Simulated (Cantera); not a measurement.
Cantera with NASA thermochemical tables; ideal gases at 1 bar, condensed phases pure. Values are per mole of reaction as written; species without (g) are pure solids or liquids, kept so even where they would boil at 1 bar.

NO(g) + Cr ⇌ CrN + O(g)

```
T (K)  ΔH° (kJ)  ΔS° (J/K)  ΔG° (kJ)  log10 K
-----  --------  ---------  --------  -------
450           …          …         …        …
550        44.5      -26.5      59.0    -5.61
650           …          …         …        …
750           …          …         …        …
850           …          …         …        …
950        48.8      -20.4      68.2    -3.75
1050       49.7      -19.6      70.2    -3.49
```

### Question
Complete the blanks.

### Answer

- 450, ΔH° (kJ): 43.1
- 450, ΔS° (J/K): -29.2
- 450, ΔG° (kJ): 56.3
- 450, log10 K: -6.53
- 650, ΔH° (kJ): 45.7
- 650, ΔS° (J/K): -24.4
- 650, ΔG° (kJ): 61.6
- 650, log10 K: -4.95
- 750, ΔH° (kJ): 46.9
- 750, ΔS° (J/K): -22.8
- 750, ΔG° (kJ): 63.9
- 750, log10 K: -4.45
- 850, ΔH° (kJ): 47.9
- 850, ΔS° (J/K): -21.4
- 850, ΔG° (kJ): 66.1
- 850, log10 K: -4.06
